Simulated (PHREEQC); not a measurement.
PHREEQC input (ion-association model, phreeqc.dat):

```
SOLUTION 1
  temp 16
  units mol/kgw
  pH 7 charge
  F 0.00188
  N(-3) 0.00018
  S(6) 6.2e-05
END
```

Output:

```
Initial solution 1.

-----------------------------Solution composition------------------------------

	Elements           Molality       Moles

	F                 1.880e-03   1.880e-03
	N(-3)             1.800e-04   1.800e-04
	S(6)              6.200e-05   6.200e-05

----------------------------Description of solution----------------------------

                                       pH  =   3.078      Charge balance
                                       pe  =   4.000
    Specific Conductance (µS/cm,  16°C)  = 294
                        Density (g/cm³)  =   0.99897
                               Volume (L)  =   1.00107
                        Activity of water  =   1.000
                 Ionic strength (mol/kgw)  =   1.104e-03
                       Mass of water (kg)  =   1.000e+00
                 Total alkalinity (eq/kg)  =  -1.824e-03
                       Temperature (°C)  =  16.00
                  Electrical balance (eq)  =  -8.281e-18
 Percent error, 100*(Cat-|An|)/(Cat+|An|)  =  -0.00
                               Iterations  =   7
                                  Total H  = 1.110150e+02
                                  Total O  = 5.550646e+01

----------------------------Distribution of species----------------------------

                                               Log       Log       Log    mole V
   Species          Molality    Activity  Molality  Activity     Gamma  cm³/mol

   H+              8.662e-04   8.364e-04    -3.062    -3.078    -0.015      0.00
   OH-             6.121e-12   5.899e-12   -11.213   -11.229    -0.016     -4.56
   H2O             5.551e+01   9.999e-01     1.744    -0.000     0.000     18.04
F             1.880e-03
   HF              9.511e-04   9.514e-04    -3.022    -3.022     0.000     12.03
   F-              9.226e-04   8.891e-04    -3.035    -3.051    -0.016     -1.48
   HF2-            3.108e-06   2.996e-06    -5.508    -5.524    -0.016     21.56
H(0)          1.086e-17
   H2              5.431e-18   5.432e-18   -17.265   -17.265     0.000     28.62
N(-3)         1.800e-04
   NH4+            1.799e-04   1.733e-04    -3.745    -3.761    -0.016     17.62
   NH4SO4-         1.168e-07   1.126e-07    -6.933    -6.949    -0.016     34.52
   NH3             6.123e-11   6.125e-11   -10.213   -10.213     0.000     23.95
O(0)          0.000e+00
   O2              0.000e+00   0.000e+00   -60.845   -60.845     0.000     29.61
S(6)          6.200e-05
   SO4-2           5.836e-05   5.043e-05    -4.234    -4.297    -0.063     13.09
   HSO4-           3.523e-06   3.395e-06    -5.453    -5.469    -0.016     39.55
   NH4SO4-         1.168e-07   1.126e-07    -6.933    -6.949    -0.016     34.52

------------------------------Saturation indices-------------------------------

  Phase               SI** log IAP   log K(289 K,   1 atm)

  H2(g)           -14.19    -17.27   -3.08  H2
  H2O(g)           -1.74     -0.00    1.74  H2O
  NH3(g)          -12.20    -10.21    1.99  NH3
  O2(g)           -58.02    -60.84   -2.82  O2

**For a gas, SI = log10(fugacity). Fugacity = pressure * phi / 1 atm.
  For ideal gases, phi = 1.
```

Precipitation was switched off in this run. Species that the database lacks are ignored. Rows of some solids may be left out of the saturation table. The pe isn't typed and stays at its default of 4, so the indices of metals, sulfur and redox gases mean little. Solids whose constants lack an enthalpy keep their 25 °C log K in the table.
